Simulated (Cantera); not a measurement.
Source: NASA polynomial tables (part measured, part estimated), evaluated in Cantera. Values are per mole of reaction as written; species without (g) are pure solids or liquids, kept so even where they would boil at 1 bar.

2 CrN + NO(g) = Cr₂N + N₂O(g), with ΔH° = 99.3 kJ and ΔS° = -0.4 J/K at 300 K.

Question: How far is the shortcut ΔG° ≈ ΔH°(300 K) − T·ΔS°(300 K) from the full temperature-dependent value at 548, 598, 648, 698, 748, 798, 848, 898, 948, 998, 1048 K?

Answer: 
```tsv
T (K)	shortcut (kJ)	full (kJ)	difference (kJ)	difference in log10 K
548	99.6	101.0	-1.4	0.13
598	99.6	101.4	-1.8	0.16
648	99.6	101.9	-2.2	0.18
698	99.6	102.3	-2.7	0.20
748	99.6	102.8	-3.1	0.22
798	99.7	103.3	-3.6	0.23
848	99.7	103.7	-4.0	0.25
898	99.7	104.2	-4.5	0.26
948	99.7	104.6	-4.9	0.27
998	99.7	105.1	-5.3	0.28
1048	99.8	105.5	-5.7	0.29
```
The shortcut ignores the heat-capacity change of the reaction.
